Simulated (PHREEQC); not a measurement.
0.67 g of hydrous ferric oxide (600 m²/g; 0.2 weak and 0.005 strong sites per Fe, Dzombak-Morel constants, diffuse double layer) in 1 kg of water with 0.001 mol/kgw of an inert sodium salt and 0.0065 mmol/kgw ZnCl2 and 0.22 mmol/kgw CdCl2, at 25 °C; the pH is set by adding NaOH or the inert anion's acid. Oxygen is held at 0.21 atm. The system is closed to CO2. Nothing may precipitate in this run.

Model: ion-association model, wateq4f.dat, run in PHREEQC.

```
pH   Zn sorbed (%)  Cd sorbed (%)  surface charge σ (C/m²)  surface potential ψ (mV)
---  -------------  -------------  -----------------------  ------------------------
4              0.1            0.0                    0.141                       204
4.5            0.5            0.1                      ___                       186
5              3.3            1.0                    0.063                       166
5.5           16.4            5.2                      ___                       144
6             36.9           13.3                      ___                       120
6.5           59.5           22.6                    0.014                        95
7             87.2           49.8                    0.009                        72
7.5           97.6            ___                    0.005                        50
8              ___            ___                    0.002                        24
8.5           99.9           99.8                    0.000                        -4
9            100.0          100.0                   -0.003                       -33
9.5          100.0          100.0                   -0.007                       -61
10           100.0          100.0                   -0.013                       -89
```

### Question
Complete the blanks.

### Answer

- 4.5, surface charge σ (C/m²): 0.096
- 5.5, surface charge σ (C/m²): 0.040
- 6, surface charge σ (C/m²): 0.024
- 7.5, Cd sorbed (%): 84.9
- 8, Zn sorbed (%): 99.7
- 8, Cd sorbed (%): 97.8

Complexes and solids missing from the database can't appear.
